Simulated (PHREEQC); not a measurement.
PHREEQC input (ion-association model, phreeqc.dat):

```
SOLUTION 1
  temp 25
  units mol/kgw
  pH 7 charge
  S(6) 0.320074
  Mn(2) 7.4e-05
  Na 0.56
END
```

Output (species under 1e-12 mol/kgw left out):

```
Initial solution 1.

-----------------------------Solution composition------------------------------

	Elements           Molality       Moles

	Mn(2)             7.400e-05   7.400e-05
	Na                5.600e-01   5.600e-01
	S(6)              3.201e-01   3.201e-01

----------------------------Description of solution----------------------------

                                       pH  =   1.839      Charge balance
                                       pe  =   4.000
    Specific Conductance (µS/cm,  25°C)  = 37265
                        Density (g/cm³)  =   1.03332
                               Volume (L)  =   1.01006
                        Activity of water  =   0.986
                 Ionic strength (mol/kgw)  =   6.745e-01
                       Mass of water (kg)  =   1.000e+00
                 Total alkalinity (eq/kg)  =  -8.000e-02
                       Temperature (°C)  =  25.00
                  Electrical balance (eq)  =  -1.945e-13
 Percent error, 100*(Cat-|An|)/(Cat+|An|)  =  -0.00
                               Iterations  =   9
                                  Total H  = 1.110924e+02
                                  Total O  = 5.678651e+01

----------------------------Distribution of species----------------------------

                                               Log       Log       Log    mole V
   Species          Molality    Activity  Molality  Activity     Gamma  cm³/mol

   H+              1.920e-02   1.449e-02    -1.717    -1.839    -0.122      0.00
   OH-             1.131e-12   6.887e-13   -11.947   -12.162    -0.215     -2.63
   H2O             5.551e+01   9.861e-01     1.744    -0.006     0.000     18.07
Mn(2)         7.400e-05
   MnSO4           3.917e-05   4.575e-05    -4.407    -4.340     0.067     22.54
   Mn+2            3.483e-05   7.983e-06    -4.458    -5.098    -0.640    -16.36
Na            5.600e-01
   Na+             4.780e-01   3.430e-01    -0.321    -0.465    -0.144     -0.50
   NaSO4-          8.203e-02   5.540e-02    -1.086    -1.256    -0.170     21.21
S(6)          3.201e-01
   SO4-2           1.772e-01   3.222e-02    -0.752    -1.492    -0.740     17.49
   NaSO4-          8.203e-02   5.540e-02    -1.086    -1.256    -0.170     21.21
   HSO4-           6.080e-02   4.541e-02    -1.216    -1.343    -0.127     40.96
   MnSO4           3.917e-05   4.575e-05    -4.407    -4.340     0.067     22.54

------------------------------Saturation indices-------------------------------

  Phase               SI** log IAP   log K(298 K,   1 atm)

  H2(g)           -11.73    -14.83   -3.10  H2
  H2O(g)           -1.51     -0.01    1.50  H2O
  Hausmannite     -53.64      7.39   61.03  Mn3O4
  Manganite       -20.93      4.41   25.34  MnOOH
  O2(g)           -59.84    -62.74   -2.89  O2
  Pyrochroite     -16.63     -1.43   15.20  Mn(OH)2
  Pyrolusite      -31.14     10.24   41.38  MnO2:H2O

**For a gas, SI = log10(fugacity). Fugacity = pressure * phi / 1 atm.
  For ideal gases, phi = 1.
```

Precipitation was switched off in this run. Complexes and solids missing from the database can't appear. Rows of some solids may be left out of the saturation table. The pe isn't typed and stays at its default of 4, so the indices of metals, sulfur and redox gases mean little.
